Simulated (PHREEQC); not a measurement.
Part of a PHREEQC output (ion-association model, wateq4f.dat) (species under 1e-09 mol/kgw left out):

```
Initial solution 1.

-----------------------------Solution composition------------------------------

	Elements           Molality       Moles

	Cl                2.900e-02   2.900e-02
	F                 3.489e-01   3.489e-01
	N(-3)             2.800e-03   2.800e-03
	Si                1.400e-03   1.400e-03
	Tma               4.500e-04   4.500e-04

----------------------------Description of solution----------------------------

                                       pH  =   1.507      Charge balance
                                       pe  =   4.000
                        Activity of water  =   0.994
                 Ionic strength (mol/kgw)  =   4.076e-02
                       Mass of water (kg)  =   1.000e+00
                 Total alkalinity (eq/kg)  =  -3.746e-01
                       Temperature (°C)  =  25.00
                  Electrical balance (eq)  =  -1.518e-15
 Percent error, 100*(Cat-|An|)/(Cat+|An|)  =  -0.00
                               Iterations  =  12
                                  Total H  = 1.113926e+02
                                  Total O  = 5.550622e+01

----------------------------Distribution of species----------------------------

                                               Log       Log       Log    mole V
   Species          Molality    Activity  Molality  Activity     Gamma  cm³/mol

   H+              3.611e-02   3.113e-02    -1.442    -1.507    -0.064      0.00
   H2O             5.551e+01   9.944e-01     1.744    -0.002     0.000     18.07
Cl            2.900e-02
   Cl-             2.900e-02   2.396e-02    -1.538    -1.621    -0.083     (0)
F             3.489e-01
   HF              1.728e-01   1.744e-01    -0.762    -0.758     0.004     (0)
   H2F2            7.854e-02   7.928e-02    -1.105    -1.101     0.004     (0)
   F-              4.529e-03   3.736e-03    -2.344    -2.428    -0.084     (0)
   HF2-            3.031e-03   2.500e-03    -2.518    -2.602    -0.084     (0)
   SiF6-2          1.400e-03   6.868e-04    -2.854    -3.163    -0.309     (0)
N(-3)         2.800e-03
   NH4+            2.800e-03   2.332e-03    -2.553    -2.632    -0.079     (0)
Si            1.400e-03
   SiF6-2          1.400e-03   6.868e-04    -2.854    -3.163    -0.309     (0)
Tma           4.500e-04
   Tma+            4.500e-04   3.731e-04    -3.347    -3.428    -0.081     (0)

------------------------------Saturation indices-------------------------------

  Phase               SI** log IAP   log K(298 K,   1 atm)

  Chalcedony       -9.20    -12.76   -3.55  SiO2
  Cristobalite     -9.17    -12.76   -3.59  SiO2
  H2(g)           -11.01    -14.16   -3.15  H2
  H2O(g)           -1.51     -0.00    1.51  H2O
  NH3(g)          -12.14    -10.37    1.77  NH3
  O2(g)           -61.17    -64.06   -2.89  O2
  Quartz           -8.77    -12.76   -3.98  SiO2
  Silicagel        -9.74    -12.76   -3.02  SiO2
  SiO2(a)         -10.04    -12.76   -2.71  SiO2

**For a gas, SI = log10(fugacity). Fugacity = pressure * phi / 1 atm.
  For ideal gases, phi = 1.
```

Question: What share of the F does its main species hold, and what mean charge does dissolved F carry?

Answer: HF holds 50 % of the F; over all its species the charge per F is -0.03.

Precipitation was switched off in this run. (CH3)4N+ isn't in the database: it is added as a free cation with an ion size of 4 Å. wateq4f.dat counts part of the HF as a dimer, H2F2, which phreeqc.dat doesn't know; its constant is uncertain. SiF6-2 is the database's only silicon fluoride. Rows of some solids may be left out of the saturation table. The pe isn't typed and stays at its default of 4, so the indices of metals, sulfur and redox gases mean little.
